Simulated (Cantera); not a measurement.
Standard-state values (1 bar) from the NASA 1993 polynomials, evaluated with Cantera. Values are per mole of reaction as written; species without (g) are pure solids or liquids, kept so even where they would boil at 1 bar.

2 CaO + 2 H(g) = 2 Ca + H₂O₂(g), with ΔH° = 697.8 kJ and ΔS° = 13.5 J/K at 300 K.

Task: How far is the shortcut ΔG° ≈ ΔH°(300 K) − T·ΔS°(300 K) from the full temperature-dependent value at 1048, 1198, 1348, 1498, 1648, 1798, 1948 K?

Result: 
```json
[
 {"T (K)": "1048", "shortcut (kJ)": "683.7", "full (kJ)": "700.4", "difference (kJ)": "-16.7", "difference in log10 K": "0.83", "condensed phases": "CaO(s), Ca(s)"},
 {"T (K)": "1198", "shortcut (kJ)": "681.7", "full (kJ)": "702.4", "difference (kJ)": "-20.7", "difference in log10 K": "0.90", "condensed phases": "CaO(s), Ca(l)"},
 {"T (K)": "1348", "shortcut (kJ)": "679.7", "full (kJ)": "703.5", "difference (kJ)": "-23.9", "difference in log10 K": "0.92", "condensed phases": "CaO(s), Ca(l)"},
 {"T (K)": "1498", "shortcut (kJ)": "677.6", "full (kJ)": "704.8", "difference (kJ)": "-27.2", "difference in log10 K": "0.95", "condensed phases": "CaO(s), Ca(l)"},
 {"T (K)": "1648", "shortcut (kJ)": "675.6", "full (kJ)": "706.3", "difference (kJ)": "-30.7", "difference in log10 K": "0.97", "condensed phases": "CaO(s), Ca(l)"},
 {"T (K)": "1798", "shortcut (kJ)": "673.6", "full (kJ)": "707.8", "difference (kJ)": "-34.2", "difference in log10 K": "0.99", "condensed phases": "CaO(s), Ca(l)"},
 {"T (K)": "1948", "shortcut (kJ)": "671.6", "full (kJ)": "709.5", "difference (kJ)": "-37.9", "difference in log10 K": "1.02", "condensed phases": "CaO(s), Ca(l)"}
]
```
The shortcut ignores heat capacities and the phase changes listed.
